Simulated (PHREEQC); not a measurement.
PHREEQC input (ion-association model, phreeqc.dat):

```
SOLUTION 1
  temp 25
  units mmol/kgw
  pH 7 charge
  S(6) 0.96
  Na 2.96
  P 1
END
```

Output (species under 1e-12 mol/kgw left out):

```
Initial solution 1.

-----------------------------Solution composition------------------------------

	Elements           Molality       Moles

	Na                2.960e-03   2.960e-03
	P                 1.000e-03   1.000e-03
	S(6)              9.600e-04   9.600e-04

----------------------------Description of solution----------------------------

                                       pH  =   5.762      Charge balance
                                       pe  =   4.000
    Specific Conductance (µS/cm,  25°C)  = 313
                        Density (g/cm³)  =   0.99726
                               Volume (L)  =   1.00301
                        Activity of water  =   1.000
                 Ionic strength (mol/kgw)  =   3.942e-03
                       Mass of water (kg)  =   1.000e+00
                 Total alkalinity (eq/kg)  =   4.000e-05
                       Temperature (°C)  =  25.00
                  Electrical balance (eq)  =   2.181e-14
 Percent error, 100*(Cat-|An|)/(Cat+|An|)  =   0.00
                               Iterations  =   8
                                  Total H  = 1.110144e+02
                                  Total O  = 5.551406e+01

----------------------------Distribution of species----------------------------

                                               Log       Log       Log    mole V
   Species          Molality    Activity  Molality  Activity     Gamma  cm³/mol

   H+              1.841e-06   1.730e-06    -5.735    -5.762    -0.027      0.00
   OH-             6.265e-09   5.849e-09    -8.203    -8.233    -0.030     -4.07
   H2O             5.551e+01   9.999e-01     1.744    -0.000     0.000     18.07
Na            2.960e-03
   Na+             2.949e-03   2.757e-03    -2.530    -2.560    -0.029     -1.43
   NaSO4-          1.072e-05   1.004e-05    -4.970    -4.998    -0.029     14.00
   NaHPO4-         1.847e-07   1.729e-07    -6.733    -6.762    -0.029     33.73
P             1.000e-03
   H2PO4-          9.576e-04   8.961e-04    -3.019    -3.048    -0.029     33.24
   HPO4-2          4.201e-05   3.215e-05    -4.377    -4.493    -0.116      6.83
   H3PO4           2.281e-07   2.283e-07    -6.642    -6.642     0.000     47.41
   NaHPO4-         1.847e-07   1.729e-07    -6.733    -6.762    -0.029     33.73
   PO4-3           1.546e-11   8.377e-12   -10.811   -11.077    -0.266    -22.98
S(6)          9.600e-04
   SO4-2           9.491e-04   7.262e-04    -3.023    -3.139    -0.116     14.63
   NaSO4-          1.072e-05   1.004e-05    -4.970    -4.998    -0.029     14.00
   HSO4-           1.308e-07   1.222e-07    -6.884    -6.913    -0.030     40.31

------------------------------Saturation indices-------------------------------

  Phase               SI** log IAP   log K(298 K,   1 atm)

  H2(g)           -19.57    -22.67   -3.10  H2
  H2O(g)           -1.50     -0.00    1.50  H2O
  O2(g)           -44.14    -47.03   -2.89  O2

**For a gas, SI = log10(fugacity). Fugacity = pressure * phi / 1 atm.
  For ideal gases, phi = 1.
```

Precipitation was switched off in this run. Rows of some solids may be left out of the saturation table. The pe isn't typed and stays at its default of 4, so the indices of metals, sulfur and redox gases mean little.
